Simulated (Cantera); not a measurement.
Standard-state values (1 bar) from the NASA 1993 polynomials, evaluated with Cantera. Values are per mole of reaction as written; species without (g) are pure solids or liquids, kept so even where they would boil at 1 bar. The tables' values for C₂F₄ are old estimates.

3 CH₂F₂(g) + C₃H₈(g) = 2 C₂H₆(g) + 2 CHF₃(g)

```csv
T (K),ΔH° (kJ),ΔS° (J/K),ΔG° (kJ),log10 K
1348,…,…,…,…
1498,…,…,…,…
1648,…,…,…,…
1798,…,…,…,…
1948,-87.6,-26.6,-35.9,0.96
2098,-87.5,-26.5,-31.9,0.79
2248,-87.5,-26.5,-27.9,0.65
2398,-87.5,-26.5,-24.0,0.52
2548,-87.5,-26.5,-20.0,0.41
```

Problem. Complete the blanks.

Solution. 
- 1348, ΔH° (kJ): -88.2
- 1348, ΔS° (J/K): -26.9
- 1348, ΔG° (kJ): -51.9
- 1348, log10 K: 2.01
- 1498, ΔH° (kJ): -88.0
- 1498, ΔS° (J/K): -26.8
- 1498, ΔG° (kJ): -47.9
- 1498, log10 K: 1.67
- 1648, ΔH° (kJ): -87.8
- 1648, ΔS° (J/K): -26.7
- 1648, ΔG° (kJ): -43.9
- 1648, log10 K: 1.39
- 1798, ΔH° (kJ): -87.7
- 1798, ΔS° (J/K): -26.6
- 1798, ΔG° (kJ): -39.9
- 1798, log10 K: 1.16
